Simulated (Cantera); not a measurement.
A closed system holds: 1 mol Cu, 1.2 mol NH3, 0.42 mol CO, equilibrated at 1548 K and 0.133 bar.

These are equilibrium values from Cantera (NASA tables, ideal gas, pure condensed phases), not measurements of a reactor. Candidate condensed phases: C, C6H6, C7H8, C8H18, Cu, CuO, Cu(OH)2, Cu2O, H2O; 139 gas species. Kinetics and transport are ignored.

Task: What is the equilibrium state?

Result: x(H2): 0.638
x(N2): 0.213
x(CO): 0.149
x(Cu): 0.000135
x(H2O): 9.78e-5
x(HCN): 8.60e-5
x(H): 6.74e-5
x(CH4): 1.77e-5
x(CO2): 8.18e-6
n(Cu(l)): 1.000 mol
gas amount: 2.820 mol
log10 activity of C(graphite) (absent): -0.80
